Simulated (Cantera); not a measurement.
# Thermodynamics of carbon deposition, reforming and gasification, feed C2H2 + O2 + N2

Input: 1 mol C2H2, 0.53 mol O2, 34 mol N2, equilibrated at 2925 K and 2.40 bar.

Equilibrium computed with Cantera from the NASA thermochemical tables; the gas is ideal and each condensed phase is pure. Candidate condensed phases: C, C6H6, C7H8, C8H18, H2O; 136 gas species. Rates play no part.

```json
{
  "x(N2)": "0.926",
  "x(CO)": "0.0292",
  "x(HCN)": "0.0183",
  "x(H2)": "0.0118",
  "x(H)": "0.00874",
  "x(HNC)": "0.00325",
  "x(CN)": "0.00130",
  "x(C2N2)": "0.000634",
  "x(C2H2 (acetylene))": "0.000587",
  "n(C(graphite))": "0.00748 mol",
  "gas_amount": "36.25 mol"
}
```
